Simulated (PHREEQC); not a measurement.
Synthetic water in mg/kgw, 55 °C, pH 6.79, pe 11.9:

```json
[
 {"constituent": "Na", "mg/kgw": "1070"},
 {"constituent": "K", "mg/kgw": "5.7"},
 {"constituent": "Ca", "mg/kgw": "257"},
 {"constituent": "Mg", "mg/kgw": "258"},
 {"constituent": "Cl", "mg/kgw": "2660"},
 {"constituent": "S(6) as SO4", "mg/kgw": "398"},
 {"constituent": "Alkalinity as HCO3", "mg/kgw": "0.44"},
 {"constituent": "N(5) as NO3", "mg/kgw": "59.3"},
 {"constituent": "Br", "mg/kgw": "1.2"},
 {"constituent": "Sr", "mg/kgw": "15.2"},
 {"constituent": "Si as SiO2", "mg/kgw": "3.44"}
]
```

Valence states are taken as typed.

Equilibrium calculation in PHREEQC: ion-association model, wateq4f.dat.

Each row changes one thing in this solution. No solid was allowed to form.

```json
[
 {"case": "as made", "ionic strength (mol/kgw)": "0.0966", "Mg+2 (mol/kgw)": "0.00930", "Ca+2 (mol/kgw)": "0.00597", "SO4-2 (mol/kgw)": "0.00217", "MgSO4 (mol/kgw)": "0.00131", "CaSO4 (mol/kgw)": "0.000438", "SI of Celestite (SrSO4)": "-0.56", "SI of Quartz (SiO2)": "-0.65"},
 {"case": "Si from 3.44 to 10.3 mg/kgw", "ionic strength (mol/kgw)": "0.0966", "Mg+2 (mol/kgw)": "0.00930", "Ca+2 (mol/kgw)": "0.00597", "SO4-2 (mol/kgw)": "0.00217", "MgSO4 (mol/kgw)": "0.00131", "CaSO4 (mol/kgw)": "0.000438", "SI of Celestite (SrSO4)": "-0.56", "SI of Quartz (SiO2)": "…"},
 {"case": "pH from 6.79 to 5.79 at the same alkalinity", "ionic strength (mol/kgw)": "0.0966", "Mg+2 (mol/kgw)": "0.00930", "Ca+2 (mol/kgw)": "0.00597", "SO4-2 (mol/kgw)": "0.00217", "MgSO4 (mol/kgw)": "0.00131", "CaSO4 (mol/kgw)": "0.000438", "SI of Celestite (SrSO4)": "-0.56", "SI of Quartz (SiO2)": "-0.65"},
 {"case": "all concentrations times 2 at the same typed pH", "ionic strength (mol/kgw)": "0.191", "Mg+2 (mol/kgw)": "0.0183", "Ca+2 (mol/kgw)": "0.0119", "SO4-2 (mol/kgw)": "…", "MgSO4 (mol/kgw)": "0.00289", "CaSO4 (mol/kgw)": "0.000954", "SI of Celestite (SrSO4)": "-0.21", "SI of Quartz (SiO2)": "-0.34"},
 {"case": "Alkalinity from 0.44 to 0.22 mg/kgw", "ionic strength (mol/kgw)": "0.0966", "Mg+2 (mol/kgw)": "0.00930", "Ca+2 (mol/kgw)": "0.00597", "SO4-2 (mol/kgw)": "0.00217", "MgSO4 (mol/kgw)": "0.00131", "CaSO4 (mol/kgw)": "0.000438", "SI of Celestite (SrSO4)": "-0.56", "SI of Quartz (SiO2)": "-0.65"}
]
```

Task: What belongs in the gaps?

Result: 
- Si from 3.44 to 10.3 mg/kgw, SI of Quartz (SiO2): -0.18
- all concentrations times 2 at the same typed pH, SO4-2 (mol/kgw): 0.00382

Species that the database lacks are ignored. Away from 25 °C the constants follow the database's enthalpies or fits; those with neither stay at their 25 °C values.
